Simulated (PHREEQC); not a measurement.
Part of a PHREEQC output (Pitzer model, pitzer.dat) (species under 1e-09 mol/kgw left out):

```
Initial solution 1.

-----------------------------Solution composition------------------------------

	Elements           Molality       Moles

	Cl                1.000e+00   1.000e+00
	Na                1.820e+00   1.820e+00
	S(6)              9.100e-01   9.100e-01

----------------------------Description of solution----------------------------

                                       pH  =   0.592      Charge balance
                                       pe  =   4.000
    Specific Conductance (µS/cm,  75°C)  = 339769
                        Density (g/cm³)  =   1.07571
                               Volume (L)  =   1.08368
                        Activity of water  =   0.935
                 Ionic strength (mol/kgw)  =   2.194e+00
                       Mass of water (kg)  =   1.000e+00
                 Total alkalinity (eq/kg)  =  -1.000e+00
                       Temperature (°C)  =  75.00
                  Electrical balance (eq)  =  -5.758e-10
 Percent error, 100*(Cat-|An|)/(Cat+|An|)  =  -0.00
                               Iterations  =  19
                         Gamma iterations  =   5
                      Osmotic coefficient  =   0.94624
                         Density of water  =   0.97484
                                  Total H  = 1.120124e+02
                                  Total O  = 5.914622e+01

----------------------------Distribution of species----------------------------

                                                    MacInnes  MacInnes
                                MacInnes       Log       Log       Log    mole V
   Species          Molality    Activity  Molality  Activity     Gamma  cm³/mol

   H+              2.322e-01   2.560e-01    -0.634    -0.592     0.042      0.00
   H2O             5.551e+01   9.347e-01     1.744    -0.029     0.000     18.48
Cl            1.000e+00
   Cl-             1.000e+00   5.730e-01    -0.000    -0.242    -0.242     19.43
Na            1.820e+00
   Na+             1.820e+00   1.255e+00     0.260     0.099    -0.161      1.22
S(6)          9.100e-01
   HSO4-           7.678e-01   3.973e-01    -0.115    -0.401    -0.286     43.17
   SO4-2           1.422e-01   3.659e-03    -0.847    -2.437    -1.590     21.56

------------------------------Saturation indices-------------------------------

  Phase               SI** log IAP   log K(348 K,   1 atm)

  H2O(g)           -0.45     -0.03    0.42  H2O
  Halite           -1.76     -0.14    1.61  NaCl
  Mirabilite       -2.68     -2.53    0.14  Na2SO4:10H2O
  Thenardite       -1.68     -2.24   -0.56  Na2SO4

**For a gas, SI = log10(fugacity). Fugacity = pressure * phi / 1 atm.
  For ideal gases, phi = 1.
```

What share of the S does its main species hold, and what mean charge does dissolved S carry?

HSO4- holds 84 % of the S; over all its species the charge per S is -1.16.

No solid was allowed to form. In brines, pH and single-ion activities rest on the MacInnes convention. At this temperature some constants are extrapolated from 25 °C, and those without enthalpy data are left unchanged. Rows of some solids may be left out of the saturation table. The pe isn't typed and stays at its default of 4, so the indices of metals, sulfur and redox gases mean little. Solids whose constants lack an enthalpy keep their 25 °C log K in the table.
